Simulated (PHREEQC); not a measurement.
PHREEQC input (ion-association model, wateq4f.dat):

```
SOLUTION 1
  temp 10
  units mmol/kgw
  pH 7 charge
  N(5) 30
  Cd 15
END
```

Output (species under 1e-10 mol/kgw left out):

```
Initial solution 1.

-----------------------------Solution composition------------------------------

	Elements           Molality       Moles

	Cd                1.500e-02   1.500e-02
	N(5)              3.000e-02   3.000e-02

----------------------------Description of solution----------------------------

                                       pH  =   6.331      Charge balance
                                       pe  =   4.000
                        Activity of water  =   0.999
                 Ionic strength (mol/kgw)  =   4.343e-02
                       Mass of water (kg)  =   1.000e+00
                 Total alkalinity (eq/kg)  =   1.333e-16
                       Temperature (°C)  =  10.00
                  Electrical balance (eq)  =   3.749e-15
 Percent error, 100*(Cat-|An|)/(Cat+|An|)  =   0.00
                               Iterations  =   4
                                  Total H  = 1.110124e+02
                                  Total O  = 5.559622e+01

----------------------------Distribution of species----------------------------

                                               Log       Log       Log    mole V
   Species          Molality    Activity  Molality  Activity     Gamma  cm³/mol

   H+              5.412e-07   4.666e-07    -6.267    -6.331    -0.064      0.00
   OH-             7.598e-09   6.264e-09    -8.119    -8.203    -0.084     (0)
   H2O             5.551e+01   9.992e-01     1.744    -0.000     0.000     18.02
Cd            1.500e-02
   Cd+2            1.421e-02   6.842e-03    -1.847    -2.165    -0.317     (0)
   CdNO3+          7.868e-04   6.554e-04    -3.104    -3.183    -0.079     (0)
   CdOH+           4.535e-07   3.777e-07    -6.343    -6.423    -0.079     (0)
   Cd2OH+3         7.983e-08   1.541e-08    -7.098    -7.812    -0.714     (0)
   Cd(OH)2         1.387e-10   1.401e-10    -9.858    -9.853     0.004     (0)
N(5)          3.000e-02
   NO3-            2.921e-02   2.396e-02    -1.534    -1.621    -0.086     (0)
   CdNO3+          7.868e-04   6.554e-04    -3.104    -3.183    -0.079     (0)

------------------------------Saturation indices-------------------------------

  Phase               SI** log IAP   log K(283 K,   1 atm)

  Cd(gamma)       -24.46    -10.16   14.29  Cd
  Cd(OH)2          -3.15     10.50   13.65  Cd(OH)2
  Cd(OH)2(a)       -4.04     10.50   14.54  Cd(OH)2
  CdMetal         -24.35    -10.16   14.19  Cd
  H2(g)           -20.66    -23.74   -3.08  H2
  H2O(g)           -1.92     -0.00    1.92  H2O
  Monteponite      -4.23     10.50   14.73  CdO
  O2(g)           -47.22    -49.99   -2.77  O2

**For a gas, SI = log10(fugacity). Fugacity = pressure * phi / 1 atm.
  For ideal gases, phi = 1.
```

No solid was allowed to form. At this temperature some constants are extrapolated from 25 °C, and those without enthalpy data are left unchanged. Rows of some solids may be left out of the saturation table. The pe isn't typed and stays at its default of 4, so the indices of metals, sulfur and redox gases mean little. Solids whose constants lack an enthalpy keep their 25 °C log K in the table.
